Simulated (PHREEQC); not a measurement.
0.2 mol of Basaluminite (Al4(OH)10SO4) is brought to equilibrium with 1 kg of water, with rising amounts of TMAH, at 25 °C. O2 is buffered at 0.21 atm. CO2 from the air is kept out. Solids allowed: Basaluminite, Boehmite. Others were left out.

Equilibrium calculation in PHREEQC: ion-association model, wateq4f.dat.

```tsv
TMAH added (mol)	pH	dissolved Al (mol/kgw)	dissolved S (mol/kgw)	Boehmite (mol)	SO4-2 (mol/kgw)	Al+3 (mol/kgw)	AlSO4+ (mol/kgw)	AlOH+2 (mol/kgw)
0	4.13	0.000486	0.000755	0.00253	0.000528	0.000238	0.000217	2.54e-5
0.00208	4.31	0.000244	0.00143	0.00547	0.00127	7.93e-5	0.000147	1.19e-5
0.00417	4.42	0.000175	0.00237	0.00929	0.00223	4.32e-5	0.000117	7.81e-6
0.00625	4.49	0.000146	0.00336	0.0133	0.00324	3.01e-5	0.000102	6.04e-6
0.00833	4.53	0.000129	0.00437	0.0174	0.00426	2.34e-5	9.19e-5	5.06e-6
0.0104	4.57	0.000119	0.00539	0.0215	0.00528	1.95e-5	8.52e-5	4.44e-6
0.0125	4.60	0.000111	0.00643	0.0256	0.00632	1.68e-5	8.01e-5	3.99e-6
0.0146	4.63	0.000106	0.00747	0.0298	0.00736	1.49e-5	7.62e-5	3.66e-6
0.0167	4.65	0.000101	0.00851	0.0340	0.00841	1.34e-5	7.30e-5	3.41e-6
0.0187	4.67	9.80e-5	0.00951	0.0380	0.00940	1.23e-5	7.05e-5	3.21e-6
0.0208	4.69	9.52e-5	0.0106	0.0421	0.0104	1.14e-5	6.82e-5	3.04e-6
0.0229	4.70	9.29e-5	0.0116	0.0463	0.0115	1.07e-5	6.63e-5	2.90e-6
0.025	4.72	9.09e-5	0.0126	0.0505	0.0125	1.01e-5	6.46e-5	2.78e-6
```

Species that the database lacks are ignored. (CH3)4N+ isn't in the database: it is added as a free cation with an ion size of 4 Å.
